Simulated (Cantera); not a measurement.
A freely propagating, adiabatic, planar premixed flame of 5.06 % C2H6, 16.1 % O2, 78.9 % N2, equivalence ratio 1.1, unburnt at 600 K and 405 Torr; mixture-averaged transport, grid criteria slope 0.08 and curve 0.16, no radiation.

Detailed kinetics in Cantera: GRI-Mech 3.0 (53 species, 325 reactions). Burning velocities carry a grid error of a few per cent, more on coarse grids.

Problem. Predict: laminar burning velocity; thermal thickness; peak x(CH2O); peak x(CH3); peak x(CH2).

Solution. 
- laminar burning velocity = 107 cm/s
- thermal thickness = 0.635 mm
- peak x(CH2O) = 0.00182
- peak x(CH3) = 0.00337
- peak x(CH2) = 6.62e-5
